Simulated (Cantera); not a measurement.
Standard-state values (1 bar) from the NASA 1993 polynomials, evaluated with Cantera. Values are per mole of reaction as written; species without (g) are pure solids or liquids, kept so even where they would boil at 1 bar.

2 NO2(g) + H2(g) + 2 Cs(g) ⇌ 2 CsOH + 2 NO(g)

| T (K) | ΔH° (kJ) | ΔS° (J/K) | ΔG° (kJ) | log10 K | condensed phases |
|---|---|---|---|---|---|
| 300 | ___ | ___ | ___ | ___ | CsOH(s) |
| 350 | ___ | ___ | ___ | ___ | CsOH(s) |
| 400 | -866.8 | -327.5 | -735.8 | 96.09 | CsOH(s) |
| 450 | -861.2 | -314.1 | -719.9 | 83.56 | CsOH(s) |
| 500 | -845.8 | -282.6 | -704.5 | 73.60 | CsOH(s) |
| 550 | -842.4 | -276.0 | -690.6 | 65.58 | CsOH(s) |
| 600 | -829.9 | -254.7 | -677.1 | 58.95 | CsOH(l) |
| 650 | -826.9 | -249.8 | -664.5 | 53.40 | CsOH(l) |

Complete the blanks.


- 300, ΔH° (kJ): -872.2
- 300, ΔS° (J/K): -342.9
- 300, ΔG° (kJ): -769.3
- 300, log10 K: 133.95
- 350, ΔH° (kJ): -869.6
- 350, ΔS° (J/K): -334.9
- 350, ΔG° (kJ): -752.4
- 350, log10 K: 112.28
